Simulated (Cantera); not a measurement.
Predominance diagram of B at 1250 K against the partial pressures of O2 and N2 (log10, bar). Source: NASA polynomial tables (part measured, part estimated), evaluated in Cantera. Candidates: B(s), BN(s), B2O3(l). Only these pure phases compete in this equilibrium. 

```
log p(N2) \ log p(O2)
        columns: -29, -27.1, -25.1, -23.2, -21.3, -19.3, -17.4, -15.5, -13.5, -11.6, -9.7, -7.7, -5.8, -3.9, -1.9, 0
      1  A A A A A A B B B B B B B B B B
     -1  A A A A A B B B B B B B B B B B
     -3  A A A A A B B B B B B B B B B B
     -5  A A A A B B B B B B B B B B B B
     -7  A A A B B B B B B B B B B B B B
     -9  A A A B B B B B B B B B B B B B
    -11  A A B B B B B B B B B B B B B B
    -13  C C B B B B B B B B B B B B B B
    -15  C C B B B B B B B B B B B B B B
```

A: BN(s); B: B2O3(l); C: B(s).
